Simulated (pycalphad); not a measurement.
Computed with pycalphad from the COST 507 light-alloy database (1999), at 1 atm. The data set is of 1999 and partly superseded.

Which phases does Al-22 at.% N hold at 2427 °C, with what compositions and amounts?

liquid with 0.16 at.% N and ALN with 50.0 at.% N. The lever rule gives (22 − 0.2)/(50.0 − 0.2) = 0.44 of ALN and 0.56 of liquid.

Which phases does Al-7 at.% N hold at 347 °C, with what compositions and amounts?

fcc with <0.01 at.% N and ALN with 50.0 at.% N. The lever rule gives (7 − 0.0)/(50.0 − 0.0) = 0.14 of ALN and 0.86 of fcc.

Which phases does Al-23 at.% N hold at 2227 °C, with what compositions and amounts?

liquid with 0.15 at.% N and ALN with 50.0 at.% N. The lever rule gives (23 − 0.1)/(50.0 − 0.1) = 0.46 of ALN and 0.54 of liquid.

Which phases does Al-62 at.% N hold at 507 °C, with what compositions and amounts?

ALN with 50.0 at.% N and gas with >99.99 at.% N. The lever rule gives (62 − 50.0)/(100.0 − 50.0) = 0.24 of gas and 0.76 of ALN.

Database names, with the compositions (at.%) that they take in these runs: ALN: Al 50 N 50.
